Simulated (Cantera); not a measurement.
What does this Cantera script print?

```python
import numpy as np
import cantera as ct

gas_names = """
    FeCL2 N2 HCL
""".split()
cond_names = """
    NH4CL(a) NH4CL(b) Fe(a) Fe(c) Fe(d) Fe(L)
""".split()


# ... load() reads the species with a 1 bar reference pressure and builds the phases ...
species = {s.name: s for s in load("nasa_gas.yaml", gas_names) + load("nasa_condensed.yaml", cond_names)}
# Each term lists the table entries of one substance; the one whose range holds T is used.
reactions = {
    '2 NH4Cl + 3 FeCl2(g) = N2(g) + 8 HCl(g) + 3 Fe':
        [(-2, ['NH4CL(a)', 'NH4CL(b)']), (-3, ['FeCL2']), (1, ['N2']), (8, ['HCL']), (3, ['Fe(a)', 'Fe(c)', 'Fe(d)', 'Fe(L)'])],
}


def pick(names, T):
    return next(species[n] for n in names if species[n].thermo.min_temp <= T <= species[n].thermo.max_temp)


results = []
for label, terms in reactions.items():
    print(label)
    print("     T/K   dH/kJ  dS/(J/K)   dG/kJ   log10 K")
    for T in [375, 425, 475, 525, 575, 625]:
        used = [(nu, pick(names, T)) for nu, names in terms]
        dH = sum(nu * s.thermo.h(T) for nu, s in used) / 1e6
        dS = sum(nu * s.thermo.s(T) for nu, s in used) / 1e3
        dG = dH - T * dS / 1e3
        logK = -dG * 1e6 / (ct.gas_constant * T * np.log(10))
        results.append((label, T, dH, dS, dG, logK, [s.name for _, s in used]))
        print(f"{T:8g} {dH:8.1f} {dS:8.1f} {dG:8.1f} {logK:8.2f}")
```

It prints:

```
2 NH4Cl + 3 FeCl2(g) = N2(g) + 8 HCl(g) + 3 Fe
     T/K   dH/kJ  dS/(J/K)   dG/kJ   log10 K
     375    312.1    676.5     58.4    -8.14
     425    310.2    671.7     24.7    -3.04
     475    300.6    650.7     -8.5     0.93
     525    300.2    649.9    -41.0     4.08
     575    299.4    648.5    -73.4     6.67
     625    298.2    646.5   -105.8     8.84
```

Cantera with NASA thermochemical tables; ideal gases at 1 bar, condensed phases pure. Condensed species are held in their standard states even where they would react or evaporate.
